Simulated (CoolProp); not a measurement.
The fluid at 293.15 K and 6.88 MPa flows at 0.17 m/s in a round tube of 25 mm bore and 15 µm roughness, fully developed (64/Re and Nu = 3.66 if laminar; Colebrook and Gnielinski if turbulent). The same conditions are run with several fluids, on thermodynamics alone (safety and materials aside).

Model: reference Helmholtz-energy equation of state of each fluid (n-pentane: Thol 2019; o-xylene: Zhou 2012; toluene: Lemmon 2006; R410A: Lemmon 2003; R1234ze(E): Thol 2016), in CoolProp. Blends and air are pseudo-pure fits.

### Question
Rank n-pentane, o-xylene, toluene, R410A, R1234ze(E) by Reynolds number, highest first.

### Answer
R410A (33400), R1234ze(E) (22800), n-pentane (13000), toluene (5960), o-xylene (4370)

| fluid | Darcy friction factor | pressure drop (Pa/m) | heat-transfer coefficient (W/(m² K)) | mass flow (kg/h) |
|---|---|---|---|---|
| n-pentane | 0.0299 | 11.0 | 387 | 191 |
| o-xylene | 0.0395 | 20.2 | 219 | 266 |
| toluene | 0.0363 | 18.3 | 268 | 262 |
| R410A | 0.0245 | 15.9 | 579 | 337 |
| R1234ze(E) | 0.0264 | 18.4 | 425 | 363 |

Transport values come from each fluid's own correlations; those of n-pentane, R1234ze(E) are estimates that may be off by 10 % or more.
